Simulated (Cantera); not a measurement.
A Cantera script and what it prints.

```python
import numpy as np
import cantera as ct

gas_names = [...]  # 151 gases of nasa_gas.yaml made of C, H, N, O, Si
cond_names = """
    C(gr) C6H6(L) C7H8(L) C8H18(L),n-octa H2O(s) H2O(L) Si(cr) Si(L) SiC(b) SiO2(Lqz) SiO2(hqz) SiO2(L)
    Si2N2O(s) Si3N4(a)
""".split()


# ... load() reads the species with a 1 bar reference pressure and builds the phases ...
atoms = {
    'SiC': {'Si': 1, 'C': 1},
    'N2O': {'N': 2, 'O': 1},
    'H2': {'H': 2},
}
top_T = {'C(gr)': 4500, 'SiC(b)': 3050, 'Si2N2O(s)': 2100, 'Si3N4(a)': 2400}  # K; cautious upper limits of use, not melting points


# ... equilibrate(T, P, feed) seeds the gas with the atoms and calls Mixture.equilibrate('TP', solver="vcs", rtol=1e-11, max_steps=5000) ...
results = []
feed = {'SiC': 1, 'N2O': 0.25, 'H2': 3.2}  # mol
for P in [0.1, 0.6, 3.6, 22, 130, 770, 4600, 28000, 170000, 1000000]:
    for T in [1725, 1750, 1775, 1800, 1825, 1850, 1875, 1900, 1925, 1950, 1975, 2000]:
        mix = equilibrate(T, P, feed)
        results.append((T, P, feed, dict(zip(mix.species_names, mix.species_moles))))

for T, P, feed, n in results:
    print(f"{T:7g} {P:10.4g}  " + (" + ".join(c for c in cond_names if n.get(c, 0) > 1e-12) or "gas only"))
```

It prints:

```
   1725        0.1  SiC(b)
   1750        0.1  SiC(b)
   1775        0.1  SiC(b)
   1800        0.1  C(gr) + SiC(b)
   1825        0.1  C(gr) + SiC(b)
   1850        0.1  C(gr)
   1875        0.1  C(gr)
   1900        0.1  C(gr)
   1925        0.1  C(gr)
   1950        0.1  C(gr)
   1975        0.1  C(gr)
   2000        0.1  C(gr)
   1725        0.6  SiC(b)
   1750        0.6  SiC(b)
   1775        0.6  SiC(b)
   1800        0.6  SiC(b)
   1825        0.6  SiC(b)
   1850        0.6  SiC(b)
   1875        0.6  SiC(b)
   1900        0.6  C(gr) + SiC(b)
   1925        0.6  C(gr) + SiC(b)
   1950        0.6  C(gr)
   1975        0.6  C(gr)
   2000        0.6  C(gr)
   1725        3.6  SiC(b)
   1750        3.6  SiC(b)
   1775        3.6  SiC(b)
   1800        3.6  SiC(b)
   1825        3.6  SiC(b)
   1850        3.6  SiC(b)
   1875        3.6  SiC(b)
   1900        3.6  SiC(b)
   1925        3.6  SiC(b)
   1950        3.6  SiC(b)
   1975        3.6  SiC(b)
   2000        3.6  C(gr) + SiC(b)
   1725         22  SiC(b)
   1750         22  SiC(b)
   1775         22  SiC(b)
   1800         22  SiC(b)
   1825         22  SiC(b)
   1850         22  SiC(b)
   1875         22  SiC(b)
   1900         22  SiC(b)
   1925         22  SiC(b)
   1950         22  SiC(b)
   1975         22  SiC(b)
   2000         22  SiC(b)
   1725        130  SiC(b)
   1750        130  SiC(b)
   1775        130  SiC(b)
   1800        130  SiC(b)
   1825        130  SiC(b)
   1850        130  SiC(b)
   1875        130  SiC(b)
   1900        130  SiC(b)
   1925        130  SiC(b)
   1950        130  SiC(b)
   1975        130  SiC(b)
   2000        130  SiC(b)
   1725        770  SiC(b)
   1750        770  SiC(b)
   1775        770  SiC(b)
   1800        770  SiC(b)
   1825        770  SiC(b)
   1850        770  SiC(b)
   1875        770  SiC(b)
   1900        770  SiC(b)
   1925        770  SiC(b)
   1950        770  SiC(b)
   1975        770  SiC(b)
   2000        770  SiC(b)
   1725       4600  SiC(b) + Si2N2O(s)
   1750       4600  SiC(b) + Si2N2O(s)
   1775       4600  SiC(b) + Si2N2O(s)
   1800       4600  SiC(b)
   1825       4600  SiC(b)
   1850       4600  SiC(b)
   1875       4600  SiC(b)
   1900       4600  SiC(b)
   1925       4600  SiC(b)
   1950       4600  SiC(b)
   1975       4600  SiC(b)
   2000       4600  SiC(b)
   1725    2.8e+04  SiC(b) + Si2N2O(s)
   1750    2.8e+04  SiC(b) + Si2N2O(s)
   1775    2.8e+04  SiC(b) + Si2N2O(s)
   1800    2.8e+04  SiC(b) + Si2N2O(s)
   1825    2.8e+04  SiC(b) + Si2N2O(s)
   1850    2.8e+04  SiC(b) + Si2N2O(s)
   1875    2.8e+04  SiC(b) + Si2N2O(s)
   1900    2.8e+04  SiC(b) + Si2N2O(s)
   1925    2.8e+04  SiC(b)
   1950    2.8e+04  SiC(b)
   1975    2.8e+04  SiC(b)
   2000    2.8e+04  SiC(b)
   1725    1.7e+05  C(gr) + SiC(b) + Si2N2O(s)
   1750    1.7e+05  C(gr) + SiC(b) + Si2N2O(s)
   1775    1.7e+05  SiC(b) + Si2N2O(s)
   1800    1.7e+05  SiC(b) + Si2N2O(s)
   1825    1.7e+05  SiC(b) + Si2N2O(s)
   1850    1.7e+05  SiC(b) + Si2N2O(s)
   1875    1.7e+05  SiC(b) + Si2N2O(s)
   1900    1.7e+05  SiC(b) + Si2N2O(s)
   1925    1.7e+05  SiC(b) + Si2N2O(s)
   1950    1.7e+05  SiC(b) + Si2N2O(s)
   1975    1.7e+05  SiC(b) + Si2N2O(s)
   2000    1.7e+05  SiC(b) + Si2N2O(s)
   1725      1e+06  C(gr) + SiC(b) + Si2N2O(s)
   1750      1e+06  C(gr) + SiC(b) + Si2N2O(s)
   1775      1e+06  C(gr) + SiC(b) + Si2N2O(s)
   1800      1e+06  C(gr) + SiC(b) + Si2N2O(s)
   1825      1e+06  C(gr) + SiC(b) + Si2N2O(s)
   1850      1e+06  C(gr) + SiC(b) + Si2N2O(s)
   1875      1e+06  C(gr) + SiC(b) + Si2N2O(s)
   1900      1e+06  SiC(b) + Si2N2O(s)
   1925      1e+06  SiC(b) + Si2N2O(s)
   1950      1e+06  SiC(b) + Si2N2O(s)
   1975      1e+06  SiC(b) + Si2N2O(s)
   2000      1e+06  SiC(b) + Si2N2O(s)
```

Equilibrium computed with Cantera from the NASA thermochemical tables; the gas is ideal and each condensed phase is pure. Mutual solubility and eutectic melting of coexisting phases are not modelled.
